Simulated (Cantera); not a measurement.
A Cantera script and what it prints.

```python
import numpy as np
import cantera as ct

gas_names = """
    N NO NO2 NO3 N2 N2O O O2 O3 Si SiN SiO SiO2 Si2 Si2N Si3
""".split()
cond_names = """
    Si(cr) Si(L) SiO2(Lqz) SiO2(hqz) SiO2(L) Si2N2O(s) Si3N4(a)
""".split()


# ... load() reads the species with a 1 bar reference pressure and builds the phases ...
atoms = {
    'Si': {'Si': 1},
    'O2': {'O': 2},
    'N2': {'N': 2},
}
top_T = {'Si2N2O(s)': 2100, 'Si3N4(a)': 2400}  # K; cautious upper limits of use, not melting points


# ... equilibrate(T, P, feed) seeds the gas with the atoms and calls Mixture.equilibrate('TP', solver="vcs", rtol=1e-11, max_steps=5000) ...
results = []
P = 11  # Pa
for T in [900, 1000, 1100, 1200, 1300, 1400, 1500, 1600, 1700, 1800, 1900, 2000, 2100, 2200]:
    for m in [0.056, 0.12, 0.19, 0.26, 0.32, 0.39, 0.46, 0.53]:
        feed = {'Si': 1, 'O2': m, 'N2': 3.1}  # mol
        mix = equilibrate(T, P, feed)
        results.append((T, P, feed, dict(zip(mix.species_names, mix.species_moles))))

for T, P, feed, n in results:
    print(f"{T:7g} {feed['O2']:10.4g}  " + (" + ".join(c for c in cond_names if n.get(c, 0) > 1e-12) or "gas only"))
```

Result:

```
    900      0.056  Si2N2O(s) + Si3N4(a)
    900       0.12  Si2N2O(s) + Si3N4(a)
    900       0.19  Si2N2O(s) + Si3N4(a)
    900       0.26  SiO2(hqz) + Si2N2O(s)
    900       0.32  SiO2(hqz) + Si2N2O(s)
    900       0.39  SiO2(hqz) + Si2N2O(s)
    900       0.46  SiO2(hqz) + Si2N2O(s)
    900       0.53  SiO2(hqz) + Si2N2O(s)
   1000      0.056  Si2N2O(s) + Si3N4(a)
   1000       0.12  Si2N2O(s) + Si3N4(a)
   1000       0.19  Si2N2O(s) + Si3N4(a)
   1000       0.26  SiO2(hqz) + Si2N2O(s)
   1000       0.32  SiO2(hqz) + Si2N2O(s)
   1000       0.39  SiO2(hqz) + Si2N2O(s)
   1000       0.46  SiO2(hqz) + Si2N2O(s)
   1000       0.53  SiO2(hqz) + Si2N2O(s)
   1100      0.056  Si2N2O(s) + Si3N4(a)
   1100       0.12  Si2N2O(s) + Si3N4(a)
   1100       0.19  Si2N2O(s) + Si3N4(a)
   1100       0.26  SiO2(hqz) + Si2N2O(s)
   1100       0.32  SiO2(hqz) + Si2N2O(s)
   1100       0.39  SiO2(hqz) + Si2N2O(s)
   1100       0.46  SiO2(hqz) + Si2N2O(s)
   1100       0.53  SiO2(hqz) + Si2N2O(s)
   1200      0.056  Si2N2O(s) + Si3N4(a)
   1200       0.12  Si2N2O(s) + Si3N4(a)
   1200       0.19  Si2N2O(s) + Si3N4(a)
   1200       0.26  SiO2(hqz) + Si2N2O(s)
   1200       0.32  SiO2(hqz) + Si2N2O(s)
   1200       0.39  SiO2(hqz) + Si2N2O(s)
   1200       0.46  SiO2(hqz) + Si2N2O(s)
   1200       0.53  SiO2(hqz) + Si2N2O(s)
   1300      0.056  Si2N2O(s) + Si3N4(a)
   1300       0.12  Si2N2O(s) + Si3N4(a)
   1300       0.19  Si2N2O(s) + Si3N4(a)
   1300       0.26  SiO2(hqz) + Si2N2O(s)
   1300       0.32  SiO2(hqz) + Si2N2O(s)
   1300       0.39  SiO2(hqz) + Si2N2O(s)
   1300       0.46  SiO2(hqz) + Si2N2O(s)
   1300       0.53  SiO2(hqz) + Si2N2O(s)
   1400      0.056  Si2N2O(s) + Si3N4(a)
   1400       0.12  Si2N2O(s) + Si3N4(a)
   1400       0.19  Si2N2O(s) + Si3N4(a)
   1400       0.26  Si2N2O(s)
   1400       0.32  SiO2(hqz) + Si2N2O(s)
   1400       0.39  SiO2(hqz) + Si2N2O(s)
   1400       0.46  SiO2(hqz) + Si2N2O(s)
   1400       0.53  SiO2(hqz) + Si2N2O(s)
   1500      0.056  Si2N2O(s) + Si3N4(a)
   1500       0.12  Si2N2O(s) + Si3N4(a)
   1500       0.19  Si2N2O(s) + Si3N4(a)
   1500       0.26  Si2N2O(s)
   1500       0.32  Si2N2O(s)
   1500       0.39  Si2N2O(s)
   1500       0.46  Si2N2O(s)
   1500       0.53  SiO2(hqz)
   1600      0.056  Si(cr)
   1600       0.12  Si(cr)
   1600       0.19  Si(cr)
   1600       0.26  Si(cr)
   1600       0.32  Si(cr)
   1600       0.39  Si(cr)
   1600       0.46  Si(cr)
   1600       0.53  SiO2(hqz)
   1700      0.056  Si(L)
   1700       0.12  Si(L)
   1700       0.19  Si(L)
   1700       0.26  Si(L)
   1700       0.32  Si(L)
   1700       0.39  Si(L)
   1700       0.46  Si(L)
   1700       0.53  SiO2(L)
   1800      0.056  Si(L)
   1800       0.12  Si(L)
   1800       0.19  Si(L)
   1800       0.26  Si(L)
   1800       0.32  Si(L)
   1800       0.39  Si(L)
   1800       0.46  gas only
   1800       0.53  SiO2(L)
   1900      0.056  Si(L)
   1900       0.12  Si(L)
   1900       0.19  Si(L)
   1900       0.26  gas only
   1900       0.32  gas only
   1900       0.39  gas only
   1900       0.46  gas only
   1900       0.53  SiO2(L)
   2000      0.056  gas only
   2000       0.12  gas only
   2000       0.19  gas only
   2000       0.26  gas only
   2000       0.32  gas only
   2000       0.39  gas only
   2000       0.46  gas only
   2000       0.53  gas only
   2100      0.056  gas only
   2100       0.12  gas only
   2100       0.19  gas only
   2100       0.26  gas only
   2100       0.32  gas only
   2100       0.39  gas only
   2100       0.46  gas only
   2100       0.53  gas only
   2200      0.056  gas only
   2200       0.12  gas only
   2200       0.19  gas only
   2200       0.26  gas only
   2200       0.32  gas only
   2200       0.39  gas only
   2200       0.46  gas only
   2200       0.53  gas only
```

Equilibrium computed with Cantera from the NASA thermochemical tables; the gas is ideal and each condensed phase is pure. N2 is the only nitrogen source here; it is nearly inert below about 1500 K, so the nitride shown seldom forms there in practice. Mutual solubility and eutectic melting of coexisting phases are not modelled. The tables hold silica as quartz up to 1696 K and as liquid above; real silica turns to tridymite and cristobalite and melts near 1996 K.
